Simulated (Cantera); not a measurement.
Feed: 1 mol acetone, 0.12 mol CO2, 46 mol H2, held at 2950 K and 0.100 bar.

Method: chemical equilibrium by Gibbs-energy minimisation in Cantera with the NASA 1993 tables (ideal gas, pure condensed phases). The feed counts by its element totals alone. Kinetics and transport are ignored.

```csv
species,before,after
H2,0.626,0.645
H,0.338,0.343
C2H2 (acetylene),0.0132,0.00684
CO,0.0205,0.00430
C4H2,0.000116,3.03e-5
C3,0.000448,0.000160
C2,7.18e-5,3.61e-5
C2H,0.00114,0.000582
C2H2 (vinylidene),3.71e-5,1.92e-5
C,0.000196,0.000139
```
Gas species are given as mole fractions.

### Question
What was changed between the two runs?
A. CO2 from 0.12 to 3.7 mol
B. temperature from 2950 K to 2625 K
C. acetone replaced by C
D. CO2 from 0.12 to 4.7 mol

### Answer
C, acetone replaced by C
